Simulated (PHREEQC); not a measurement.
Part of a PHREEQC output (ion-association model, phreeqc.dat) (species under 1e-09 mol/kgw left out):

```
Initial solution 1.

-----------------------------Solution composition------------------------------

	Elements           Molality       Moles

	Cl                7.600e-05   7.600e-05
	K                 1.800e-02   1.800e-02
	Na                1.036e-03   1.036e-03
	P                 1.800e-02   1.800e-02
	S(6)              4.800e-04   4.800e-04

----------------------------Description of solution----------------------------

                                       pH  =   4.654      Charge balance
                                       pe  =   4.000
    Specific Conductance (µS/cm,  25°C)  = 1846
                        Density (g/cm³)  =   0.99879
                               Volume (L)  =   1.00374
                        Activity of water  =   0.999
                 Ionic strength (mol/kgw)  =   1.955e-02
                       Mass of water (kg)  =   1.000e+00
                 Total alkalinity (eq/kg)  =  -1.101e-11
                       Temperature (°C)  =  25.00
                  Electrical balance (eq)  =   2.982e-11
 Percent error, 100*(Cat-|An|)/(Cat+|An|)  =   0.00
                               Iterations  =   9
                                  Total H  = 1.110484e+02
                                  Total O  = 5.558014e+01

----------------------------Distribution of species----------------------------

                                               Log       Log       Log    mole V
   Species          Molality    Activity  Molality  Activity     Gamma  cm³/mol

   H+              2.490e-05   2.217e-05    -4.604    -4.654    -0.050      0.00
   H2O             5.551e+01   9.994e-01     1.744    -0.000     0.000     18.07
Cl            7.600e-05
   Cl-             7.600e-05   6.607e-05    -4.119    -4.180    -0.061     18.18
K             1.800e-02
   K+              1.797e-02   1.561e-02    -1.746    -1.807    -0.061      9.10
   KSO4-           3.260e-05   2.858e-05    -4.487    -4.544    -0.057     34.21
   KHPO4-          1.523e-06   1.335e-06    -5.817    -5.874    -0.057     38.23
Na            1.036e-03
   Na+             1.035e-03   9.043e-04    -2.985    -3.044    -0.058     -1.32
   NaSO4-          1.347e-06   1.181e-06    -5.871    -5.928    -0.057     14.68
   NaHPO4-         8.825e-08   7.737e-08    -7.054    -7.111    -0.057     34.89
P             1.800e-02
   H2PO4-          1.787e-02   1.567e-02    -1.748    -1.805    -0.057     33.33
   HPO4-2          7.485e-05   4.388e-05    -4.126    -4.358    -0.232      7.12
   H3PO4           5.092e-05   5.115e-05    -4.293    -4.291     0.002     47.41
   KHPO4-          1.523e-06   1.335e-06    -5.817    -5.874    -0.057     38.23
   NaHPO4-         8.825e-08   7.737e-08    -7.054    -7.111    -0.057     34.89
S(6)          4.800e-04
   SO4-2           4.454e-04   2.606e-04    -3.351    -3.584    -0.233     14.92
   KSO4-           3.260e-05   2.858e-05    -4.487    -4.544    -0.057     34.21
   NaSO4-          1.347e-06   1.181e-06    -5.871    -5.928    -0.057     14.68
   HSO4-           6.444e-07   5.618e-07    -6.191    -6.250    -0.060     40.38

------------------------------Saturation indices-------------------------------

  Phase               SI** log IAP   log K(298 K,   1 atm)

  H2(g)           -17.36    -20.46   -3.10  H2
  H2O(g)           -1.50     -0.00    1.50  H2O
  Halite           -8.79     -7.22    1.57  NaCl
  O2(g)           -48.57    -51.46   -2.89  O2
  Sylvite          -6.89     -5.99    0.90  KCl

**For a gas, SI = log10(fugacity). Fugacity = pressure * phi / 1 atm.
  For ideal gases, phi = 1.
```

Q: What share of the S does its main species hold, and what mean charge does dissolved S carry?

A: SO4-2 holds 93 % of the S; over all its species the charge per S is -1.93.

No solid was allowed to form. Rows of some solids may be left out of the saturation table. The pe isn't typed and stays at its default of 4, so the indices of metals, sulfur and redox gases mean little.
